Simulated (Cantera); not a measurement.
Input (Python, Cantera) and output of one run.

```python
import numpy as np
import cantera as ct

gas_names = """
    O2 N2
""".split()
cond_names = """
    AL(cr) ALN(s) AL2O3(a)
""".split()


# ... load() reads the species with a 1 bar reference pressure and builds the phases ...
species = {s.name: s for s in load("nasa_gas.yaml", gas_names) + load("nasa_condensed.yaml", cond_names)}
T = 825
g = {n: (s.thermo.h(T) - T * s.thermo.s(T)) / (ct.gas_constant * T * np.log(10)) for n, s in species.items()}
valid = cond_names  # the entries whose range holds T


def stable(la, lb):
    # potentials (over RT ln 10) of the two non-metals from log10 p(O2) and log10 p(N2) in bar
    mu = {}
    mu["O"] = (g["O2"] + la) / 2
    mu["N"] = (g["N2"] + lb) / 2
    cost = {}
    for n in valid:
        c = species[n].composition
        cost[n] = (g[n] - sum(c.get(e, 0) * m for e, m in mu.items())) / c["Al"]
    return min(cost, key=cost.get)


results = []
for lb in [1, -2, -5, -8, -11, -14, -17, -20, -23, -26]:
    row = [stable(la, lb) for la in [-45, -42.4, -39.7, -37.1, -34.4, -31.8, -29.1, -26.5, -23.8, -21.2, -18.5, -15.9, -13.2, -10.6, -7.9, -5.3, -2.6, 0]]
    results.append(row)
    print(f"{lb:6.1f}  " + " ".join(f"{valid.index(n):x}" for n in row))
print("key: " + ", ".join(f"{i:x} {n}" for i, n in enumerate(valid)))
```

It prints:

```
   1.0  1 1 1 2 2 2 2 2 2 2 2 2 2 2 2 2 2 2
  -2.0  1 1 2 2 2 2 2 2 2 2 2 2 2 2 2 2 2 2
  -5.0  1 2 2 2 2 2 2 2 2 2 2 2 2 2 2 2 2 2
  -8.0  2 2 2 2 2 2 2 2 2 2 2 2 2 2 2 2 2 2
 -11.0  2 2 2 2 2 2 2 2 2 2 2 2 2 2 2 2 2 2
 -14.0  2 2 2 2 2 2 2 2 2 2 2 2 2 2 2 2 2 2
 -17.0  2 2 2 2 2 2 2 2 2 2 2 2 2 2 2 2 2 2
 -20.0  2 2 2 2 2 2 2 2 2 2 2 2 2 2 2 2 2 2
 -23.0  2 2 2 2 2 2 2 2 2 2 2 2 2 2 2 2 2 2
 -26.0  2 2 2 2 2 2 2 2 2 2 2 2 2 2 2 2 2 2
key: 0 AL(cr), 1 ALN(s), 2 AL2O3(a)
```

Cantera with NASA thermochemical tables; ideal gases at 1 bar, condensed phases pure.
